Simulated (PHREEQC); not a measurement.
**Brackish or sea water: an equilibrium model**

A made-up water analysis in mmol/kgw, 20 °C, pH 8.44: Na 174; K 4.42; Ca 1.79; Mg 12.6; Cl 149; S(6) 25.3; Alkalinity (meq/kgw) 0.98.

Valence states are taken as typed.

Model: Pitzer model, pitzer.dat, run in PHREEQC.

### Question
Give the saturation index SI = log(IAP/K) of Thenardite (Na2SO4), Magnesite (MgCO3), Glauberite (Na2Ca(SO4)2), Kieserite (MgSO4:H2O), before anything precipitates. Which could form?

### Answer
Thenardite -3.82; Magnesite +0.21; Glauberite -4.47; Kieserite -4.60. Supersaturated: Magnesite. (pH 8.44.)
